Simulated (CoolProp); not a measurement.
A single-stage vapour-compression cycle with R1234yf: evaporating at 289.15 K (dew point), condensing at 351.15 K (bubble point), superheat 5 K, subcooling 8 K, compressor efficiency 0.85, no pressure losses. Each further row changes one setting.

The numbers come from the reference Helmholtz-energy equation of state, Lemmon 2022 in CoolProp.

```
case                              cooling COP  pressure ratio  discharge temperature (K)  refrigerating effect (kJ/kg)  volumetric capacity (kJ/m³)
--------------------------------  -----------  --------------  -------------------------  ----------------------------  ---------------------------
as stated                                2.44            4.60                      356.9                          77.0                         2180
evaporating temperature 294.15 K         2.82            3.97                      356.9                          80.2                         2630
condensing temperature 346.15 K          2.88            4.14                      351.5                          85.2                         2410
subcooling 13 K                          2.72            4.60                      356.9                          85.6                         2420
superheat 15 K                           2.57            4.60                      364.7                          86.9                         2330
compressor efficiency 0.75               2.16            4.60                      359.5                          77.0                         2180
```
